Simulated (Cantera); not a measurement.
What does this Cantera script print?

```python
import numpy as np
import cantera as ct

gas_names = """
    CCL4
""".split()
cond_names = """
    TiCL3(s) TiC(s) TiC(L) TiCL2(s)
""".split()


# ... load() reads the species with a 1 bar reference pressure and builds the phases ...
species = {s.name: s for s in load("nasa_gas.yaml", gas_names) + load("nasa_condensed.yaml", cond_names)}
# Each term lists the table entries of one substance; the one whose range holds T is used.
reactions = {
    '6 TiCl3 + TiC = 7 TiCl2 + CCl4(g)':
        [(-6, ['TiCL3(s)']), (-1, ['TiC(s)', 'TiC(L)']), (7, ['TiCL2(s)']), (1, ['CCL4'])],
}


def pick(names, T):
    return next(species[n] for n in names if species[n].thermo.min_temp <= T <= species[n].thermo.max_temp)


results = []
for label, terms in reactions.items():
    print(label)
    print("     T/K   dH/kJ  dS/(J/K)   dG/kJ   log10 K")
    for T in [798, 823, 848, 873, 898, 923, 948, 973, 998]:
        used = [(nu, pick(names, T)) for nu, names in terms]
        dH = sum(nu * s.thermo.h(T) for nu, s in used) / 1e6
        dS = sum(nu * s.thermo.s(T) for nu, s in used) / 1e3
        dG = dH - T * dS / 1e3
        logK = -dG * 1e6 / (ct.gas_constant * T * np.log(10))
        results.append((label, T, dH, dS, dG, logK, [s.name for _, s in used]))
        print(f"{T:8g} {dH:8.1f} {dS:8.1f} {dG:8.1f} {logK:8.2f}")
```

It prints:

```
6 TiCl3 + TiC = 7 TiCl2 + CCl4(g)
     T/K   dH/kJ  dS/(J/K)   dG/kJ   log10 K
     798    802.1     38.8    771.2   -50.48
     823    802.2     38.8    770.2   -48.89
     848    802.3     38.9    769.3   -47.38
     873    802.4     39.1    768.3   -45.97
     898    802.6     39.3    767.3   -44.63
     923    802.8     39.5    766.3   -43.37
     948    803.1     39.8    765.3   -42.17
     973    803.4     40.1    764.3   -41.03
     998    803.7     40.5    763.3   -39.95
```

Standard-state values (1 bar) from the NASA 1993 polynomials, evaluated with Cantera. TiC: taken at fixed stoichiometry. Condensed species are held in their standard states even where they would react or evaporate.
